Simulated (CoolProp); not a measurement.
A single-stage vapour-compression cycle with the fluid: evaporating at 205.15 K (dew point), condensing at 249.15 K (bubble point), superheat 0 K, subcooling 2 K, compressor efficiency 0.6, no pressure losses. The same conditions are run with several fluids, on thermodynamics alone (safety and materials aside).

Values from CoolProp's reference Helmholtz-energy equation of state of each fluid (R1234yf: Lemmon 2022; CH2F2 (R32): Tillner-Roth 1997; R13: Platzer 1990; hydrogen chloride: Thol 2018; ethylene: Smukala 2000; hydrogen sulfide: Lemmon 2006). The equations of Platzer and Polt are older, rougher fits.

| fluid | cooling COP | pressure ratio | discharge temperature (K) | refrigerating effect (kJ/kg) | volumetric capacity (kJ/m³) |
|---|---|---|---|---|---|
| R1234yf | ? | 10.1 | 288.0 | 150 | 129 |
| CH2F2 (R32) | 2.30 | ? | 380.8 | 332 | 423 |
| R13 | 2.22 | 5.15 | 292.7 | 102 | ? |
| hydrogen chloride | 2.22 | 5.37 | 403.3 | ? | 1930 |
| ethylene | 2.08 | 4.07 | ? | 305 | ? |
| hydrogen sulfide | 2.30 | ? | 410.0 | 471 | 646 |

Question: Fill in the missing entries.

Answer: 
- R1234yf, cooling COP: 2.37
- CH2F2 (R32), pressure ratio: 8.53
- R13, volumetric capacity (kJ/m³): 1310
- hydrogen chloride, refrigerating effect (kJ/kg): 352
- ethylene, discharge temperature (K): 318.0
- ethylene, volumetric capacity (kJ/m³): 3150
- hydrogen sulfide, pressure ratio: 7.04
